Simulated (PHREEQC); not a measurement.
Predominance of Si at 25 °C: total Si 1e-06 mol/kgw, in an inert sodium salt; pH is set by adding NaOH or an inert acid, and the ionic strength runs from 0.010 to 0.45 mol/kgw over the map. No CO2 enters from the air. The second axis is log10 of total F in mol/kgw; Si is present as Si, under 0.21 atm of O2. Only these solids could form: Quartz.  Each point names the form that holds most of the Si.

Model: ion-association model, wateq4f.dat, run in PHREEQC.

Which form predominates at each of these points? (1) pH 4.75, log total F -2.67; (2) pH 11.5, log total F -2.67; (3) pH 4, log total F -1.67; (4) pH 10.75, log total F -3; (5) pH 4, log total F -3.

(1) H4SiO4 (aq); (2) H3SiO4-; (3) SiF6-2; (4) H3SiO4-; (5) H4SiO4 (aq).

Phases and species missing from the database can't appear, and slow reactions may keep a real system off this map. SiF6-2 is the database's only silicon fluoride.
